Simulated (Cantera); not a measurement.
Cantera with NASA thermochemical tables; ideal gases at 1 bar, condensed phases pure. Values are per mole of reaction as written; species without (g) are pure solids or liquids, kept so even where they would boil at 1 bar.

Task: Between 300 and 848 K, where is each reaction favourable under standard conditions?
- 6 HgO + 2 NH3(g) ⇌ 3 H2O2(g) + 2 N(g) + 6 Hg(g)
- 2 HgO + H2(g) ⇌ 2 Hg(g) + H2O2(g)

Result: 
- 6 HgO + 2 NH3(g) ⇌ 3 H2O2(g) + 2 N(g) + 6 Hg(g): ΔG° is 1165 kJ at 300 K and 502 kJ at 848 K; it stays positive (K < 1). ΔH° is 1496 kJ and ΔS° 1173 J/K at 848 K.
- 2 HgO + H2(g) ⇌ 2 Hg(g) + H2O2(g): ΔG° is 74 kJ at 300 K and -85 kJ at 848 K; it changes sign between 473 and 548 K. ΔH° is 145 kJ and ΔS° 271 J/K at 848 K.
